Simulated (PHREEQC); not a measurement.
Make-up at 52 °C: 0.078 mol/kgw HF, 0.019 mol/kgw H2SiF6, 8.5e-05 mol/kgw H3AsO4 and 0.001 mol/kgw H2SO4. Closed to the air; pH follows from the charge balance.

All values are PHREEQC results (ion-association model, wateq4f.dat), not measurements.

Task: Give the saturation index SI = log(IAP/K) of Chalcedony (SiO2), Quartz (SiO2), SiO2(a) (SiO2), before anything precipitates. Which could form?

Result: Chalcedony -3.59; Quartz -3.24; SiO2(a) -4.34. All of them are undersaturated. (pH 1.47.)

Away from 25 °C the constants follow the database's enthalpies or fits; those with neither stay at their 25 °C values. SiF6-2 is the database's only silicon fluoride.
